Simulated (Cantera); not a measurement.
Stirred combustor or abatement burner

A perfectly stirred reactor is fed with C2H6 : O2 : N2 = 0.71 : 3.76 : 14.2 (molar parts), equivalence ratio 0.66, at 0.650 bar; it is adiabatic with a 750 K inlet, and is followed from long to short residence time, starting on the burning branch (τ in s: 0.13, 0.041, 0.014, 0.0044, 0.0014, 0.00047, 0.00015, 5e-05, 1.6e-05).

Detailed kinetics in Cantera: GRI-Mech 3.0 (53 species, 325 reactions).

| τ (s) | T (K) | x C2H6 | x O2 | x CH2O | x NO2 | x CH3 |
|---|---|---|---|---|---|---|
| 0.13 | 2125 | 2.61e-7 | 0.0662 | 3.04e-7 | 6.04e-7 | 5.73e-7 |
| 0.041 | 2111 | 7.25e-7 | 0.0667 | 7.32e-7 | 2.58e-7 | 1.25e-6 |
| 0.014 | 2082 | 1.77e-6 | 0.0673 | 1.58e-6 | 1.05e-7 | 2.38e-6 |
| 0.0044 | 2032 | 4.49e-6 | 0.0683 | 3.77e-6 | 3.59e-8 | 5.14e-6 |
| 0.0014 | 1966 | 1.16e-5 | 0.0699 | 9.54e-6 | 1.29e-8 | 1.23e-5 |
| 0.00047 | 1889 | 3.09e-5 | 0.0725 | 2.49e-5 | 5.69e-9 | 3.09e-5 |
| 0.00015 | 1796 | 0.000110 | 0.0789 | 8.17e-5 | 2.68e-9 | 0.000101 |
| 5.0e-5 | 750 | 0.0380 | 0.201 | <1e-12 | <1e-12 | <1e-12 |
| 1.6e-5 | 750 | 0.0380 | 0.201 | <1e-12 | <1e-12 | <1e-12 |
x: mole fraction; the columns are a selection and need not sum to one.
